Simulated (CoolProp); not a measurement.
A single-stage vapour-compression cycle with the fluid: evaporating at 321.15 K (dew point), condensing at 359.15 K (bubble point), superheat 10 K, subcooling 8 K, compressor efficiency 0.7, no pressure losses. The same conditions are run with several fluids, on thermodynamics alone (safety and materials aside).

The numbers come from the reference Helmholtz-energy equation of state of each fluid (cyclopropane: Polt 1992; n-perfluoropentane: Gao 2022; R21: Platzer 1990; R1234yf: Lemmon 2022; n-butane: Bücker 2006; hexamethyldisiloxane (MM): Thol 2016) in CoolProp. The equations of Platzer and Polt are older, rougher fits.

```tsv
fluid	cooling COP	pressure ratio	discharge temperature (K)	refrigerating effect (kJ/kg)	volumetric capacity (kJ/m³)
cyclopropane	4.92	2.20	383.4	306	7220
n-perfluoropentane	4.77	2.89	359.2	59.6	1300
R21	___	2.62	___	190	2880
R1234yf	4.23	2.29	372.2	88.0	5830
n-butane	___	2.44	368.6	275	___
hexamethyldisiloxane (MM)	5.25	4.03	359.1	174	168
```

Complete the blanks.


- R21, cooling COP: 5.34
- R21, discharge temperature (K): 393.8
- n-butane, cooling COP: 5.15
- n-butane, volumetric capacity (kJ/m³): 3050

The compression ends wet for: n-perfluoropentane; hexamethyldisiloxane (MM).
